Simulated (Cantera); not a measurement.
Standard-state values (1 bar) from the NASA 1993 polynomials, evaluated with Cantera. Values are per mole of reaction as written; species without (g) are pure solids or liquids, kept so even where they would boil at 1 bar.

4 NH3(g) + 2 Cr2O3 ⇌ 4 CrN + 6 H2(g) + 3 O2(g)

| T (K) | ΔH° (kJ) | ΔS° (J/K) | ΔG° (kJ) | log10 K |
|---|---|---|---|---|
| 300 | 1984.9 | 618.2 | 1799.5 | -313.31 |
| 350 | 1989.0 | 630.9 | 1768.2 | -263.89 |
| 500 | 2000.5 | 658.2 | 1671.3 | -174.60 |
| 650 | 2008.8 | 673.0 | 1571.4 | -126.28 |
| 800 | 2014.6 | 681.0 | 1469.8 | -95.96 |
| 950 | 2018.8 | 685.8 | 1367.2 | -75.17 |
| 1100 | 2021.4 | 688.4 | 1264.1 | -60.03 |
| 1250 | 2023.1 | 689.9 | 1160.8 | -48.50 |
| 1400 | ___ | ___ | ___ | ___ |
| 1550 | ___ | ___ | ___ | ___ |
| 1700 | 2023.9 | 690.5 | 850.0 | -26.12 |
| 1850 | ___ | ___ | ___ | ___ |

Q: Complete the blanks.

A: 
- 1400, ΔH° (kJ): 2024.0
- 1400, ΔS° (J/K): 690.5
- 1400, ΔG° (kJ): 1057.2
- 1400, log10 K: -39.44
- 1550, ΔH° (kJ): 2024.2
- 1550, ΔS° (J/K): 690.7
- 1550, ΔG° (kJ): 953.6
- 1550, log10 K: -32.14
- 1850, ΔH° (kJ): 2023.3
- 1850, ΔS° (J/K): 690.2
- 1850, ΔG° (kJ): 746.5
- 1850, log10 K: -21.08
